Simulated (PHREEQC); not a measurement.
Part of a PHREEQC output (ion-association model, phreeqc.dat) (species under 1e-09 mol/kgw left out):

```
Initial solution 1.

-----------------------------Solution composition------------------------------

	Elements           Molality       Moles

	B                 2.400e-03   2.400e-03
	Cl                5.800e-03   5.800e-03
	F                 1.828e-01   1.828e-01
	N(-3)             8.640e-02   8.640e-02
	Si                2.000e-04   2.000e-04

----------------------------Description of solution----------------------------

                                       pH  =   2.966      Charge balance
                                       pe  =   4.000
    Specific Conductance (µS/cm,  25°C)  = 8989
                        Density (g/cm³)  =   0.99945
                               Volume (L)  =   1.00592
                        Activity of water  =   0.996
                 Ionic strength (mol/kgw)  =   8.790e-02
                       Mass of water (kg)  =   1.000e+00
                 Total alkalinity (eq/kg)  =  -1.022e-01
                       Temperature (°C)  =  25.00
                  Electrical balance (eq)  =  -3.430e-15
 Percent error, 100*(Cat-|An|)/(Cat+|An|)  =  -0.00
                               Iterations  =  17
                                  Total H  = 1.114523e+02
                                  Total O  = 5.550623e+01

----------------------------Distribution of species----------------------------

                                               Log       Log       Log    mole V
   Species          Molality    Activity  Molality  Activity     Gamma  cm³/mol

   H+              1.301e-03   1.081e-03    -2.886    -2.966    -0.081      0.00
   H2O             5.551e+01   9.957e-01     1.744    -0.002     0.000     18.07
B             2.400e-03
   BF4-            2.388e-03   1.883e-03    -2.622    -2.725    -0.103     (0)
   BF3OH-          1.141e-05   8.994e-06    -4.943    -5.046    -0.103     (0)
   BF2(OH)2-       2.024e-07   1.596e-07    -6.694    -6.797    -0.103     (0)
   H3BO3           1.506e-09   1.537e-09    -8.822    -8.813     0.009     39.23
Cl            5.800e-03
   Cl-             5.800e-03   4.500e-03    -2.237    -2.347    -0.110     18.32
F             1.828e-01
   HF              7.522e-02   7.676e-02    -1.124    -1.115     0.009     12.50
   F-              6.141e-02   4.737e-02    -1.212    -1.325    -0.113     -1.07
   HF2-            1.769e-02   1.395e-02    -1.752    -1.855    -0.103     22.31
   BF4-            2.388e-03   1.883e-03    -2.622    -2.725    -0.103     (0)
   SiF6-2          2.000e-04   7.839e-05    -3.699    -4.106    -0.407     43.57
   BF3OH-          1.141e-05   8.994e-06    -4.943    -5.046    -0.103     (0)
   BF2(OH)2-       2.024e-07   1.596e-07    -6.694    -6.797    -0.103     (0)
N(-3)         8.640e-02
   NH4+            8.640e-02   6.530e-02    -1.063    -1.185    -0.122     18.16
   NH3             3.375e-08   3.444e-08    -7.472    -7.463     0.009     24.42
Si            2.000e-04
   SiF6-2          2.000e-04   7.839e-05    -3.699    -4.106    -0.407     43.57

------------------------------Saturation indices-------------------------------

  Phase               SI** log IAP   log K(298 K,   1 atm)

  Chalcedony      -10.93    -14.48   -3.55  SiO2
  H2(g)           -13.98    -17.08   -3.10  H2
  H2O(g)           -1.50     -0.00    1.50  H2O
  NH3(g)           -9.26     -7.46    1.80  NH3
  O2(g)           -55.33    -58.22   -2.89  O2
  Quartz          -10.50    -14.48   -3.98  SiO2
  SiO2(a)         -11.77    -14.48   -2.71  SiO2

**For a gas, SI = log10(fugacity). Fugacity = pressure * phi / 1 atm.
  For ideal gases, phi = 1.
```

Problem. What share of the F does its main species hold, and what mean charge does dissolved F carry?

Solution. HF holds 41 % of the F; over all its species the charge per F is -0.45.

Precipitation was switched off in this run. SiF6-2 is the database's only silicon fluoride. Real BF4- forms and hydrolyses slowly; the run takes it at equilibrium. Rows of some solids may be left out of the saturation table. The pe isn't typed and stays at its default of 4, so the indices of metals, sulfur and redox gases mean little. The printed conductance leaves out ions that have no diffusion coefficient in the database.
